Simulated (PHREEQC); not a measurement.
Predominance of Mn at 25 °C: total Mn 3e-06 mol/kgw, in an inert sodium salt; pH is set by adding NaOH or an inert acid, and the ionic strength runs from 0.010 to 0.15 mol/kgw over the map. No CO2 enters from the air. The second axis is pe, inside the stability field of water, with full redox equilibrium. Only these solids could form: Pyrochroite, Pyrolusite, Manganite, Hausmannite, Bixbyite.  Each point names the form that holds most of the Mn.

The numbers come from PHREEQC with the ion-association model, wateq4f.dat.

**Question.** At pe = -2.5, how does the predominant form change with pH (grid from 3 to 13, step 1)?

**Answer.** Mn+2 at pH 3 to 10; Hausmannite (solid) at pH 11 to 13.

Phases and species missing from the database can't appear, and slow reactions may keep a real system off this map.
